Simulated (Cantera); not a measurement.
Source: NASA polynomial tables (part measured, part estimated), evaluated in Cantera. Values are per mole of reaction as written; species without (g) are pure solids or liquids, kept so even where they would boil at 1 bar. TiO: taken at fixed stoichiometry.

**Question.** Between 550 and 950 K, where is each reaction favourable under standard conditions?
- 2 TiO + 4 Cl(g) ⇌ TiCl4(g) + TiO2
- TiOCl2(g) ⇌ TiCl2 + O(g)
- O(g) + 2 TiCl3 + TiO2 ⇌ 3 TiOCl2(g)

**Answer.** 
- 2 TiO + 4 Cl(g) ⇌ TiCl4(g) + TiO2: ΔG° is -928 kJ at 550 K and -791 kJ at 950 K; it stays negative (K > 1). ΔH° is -1120 kJ and ΔS° -347 J/K at 950 K.
- TiOCl2(g) ⇌ TiCl2 + O(g): ΔG° is 318 kJ at 550 K and 339 kJ at 950 K; it stays positive (K < 1). ΔH° is 293 kJ and ΔS° -49 J/K at 950 K.
- O(g) + 2 TiCl3 + TiO2 ⇌ 3 TiOCl2(g): ΔG° is 247 kJ at 550 K and 79 kJ at 950 K; it stays positive (K < 1). ΔH° is 465 kJ and ΔS° 406 J/K at 950 K.
